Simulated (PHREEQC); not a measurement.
**Buffer (model solution)**

Solution (15 °C): 0.017 mol NaHCO3 and 7.9e-05 mol NH3 per kg of water. Closed to the air; pH follows from the charge balance.

The numbers come from PHREEQC with the ion-association model, wateq4f.dat.

### Question
Give the saturation index SI = log(IAP/K) of Natron (Na2CO3:10H2O), Nahcolite (NaHCO3), before anything precipitates. Which could form?

### Answer
Natron -5.84; Nahcolite -3.02. All of them are undersaturated. (pH 8.38.)

A positive SI says that a solid can form, not how fast.
